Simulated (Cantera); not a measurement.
Cantera run:

```python
import numpy as np
import cantera as ct

gas_names = """
    H2 NO2 NH3
""".split()
cond_names = """
    Zr(a) Zr(b) Zr(L) ZrO2(a) ZrO2(b) ZrO2(L)
""".split()


def load(file, names, dense=False):
    # The tables refer to 1 bar. Condensed volumes are neglected.
    table = {s.name: s for s in ct.Species.list_from_file(file)}
    out = []
    for n in names:
        d = dict(table[n].input_data)
        d["thermo"] = dict(d["thermo"], **{"reference-pressure": 1e5})
        if dense:
            d["equation-of-state"] = {"model": "constant-volume", "density": "1e6 g/cm^3"}
        out.append(ct.Species.from_dict(d))
    return out


species = {s.name: s for s in load("nasa_gas.yaml", gas_names) + load("nasa_condensed.yaml", cond_names)}
# Each term lists the table entries of one substance; the one whose range holds T is used.
reactions = {
    '2 Zr + 3 H2(g) + 2 NO2(g) = 2 NH3(g) + 2 ZrO2':
        [(-2, ['Zr(a)', 'Zr(b)', 'Zr(L)']), (-3, ['H2']), (-2, ['NO2']), (2, ['NH3']), (2, ['ZrO2(a)', 'ZrO2(b)', 'ZrO2(L)'])],
}


def pick(names, T):
    return next(species[n] for n in names if species[n].thermo.min_temp <= T <= species[n].thermo.max_temp)


results = []
for label, terms in reactions.items():
    print(label)
    print("     T/K   dH/kJ  dS/(J/K)   dG/kJ   log10 K")
    for T in [300, 523, 598, 673, 748, 823, 898]:
        used = [(nu, pick(names, T)) for nu, names in terms]
        dH = sum(nu * s.thermo.h(T) for nu, s in used) / 1e6
        dS = sum(nu * s.thermo.s(T) for nu, s in used) / 1e3
        dG = dH - T * dS / 1e3
        logK = -dG * 1e6 / (ct.gas_constant * T * np.log(10))
        results.append((label, T, dH, dS, dG, logK, [s.name for _, s in used]))
        print(f"{T:8g} {dH:8.1f} {dS:8.1f} {dG:8.1f} {logK:8.2f}")
```

Result:

```
2 Zr + 3 H2(g) + 2 NO2(g) = 2 NH3(g) + 2 ZrO2
     T/K   dH/kJ  dS/(J/K)   dG/kJ   log10 K
     300  -2355.2   -464.0  -2216.1   385.84
     523  -2358.8   -473.3  -2111.2   210.86
     598  -2359.2   -474.0  -2075.7   181.31
     673  -2359.4   -474.4  -2040.1   158.34
     748  -2359.4   -474.4  -2004.6   139.98
     823  -2359.4   -474.3  -1969.0   124.97
     898  -2359.2   -474.1  -1933.4   112.46
```

Source: NASA polynomial tables (part measured, part estimated), evaluated in Cantera. Condensed species are held in their standard states even where they would react or evaporate.
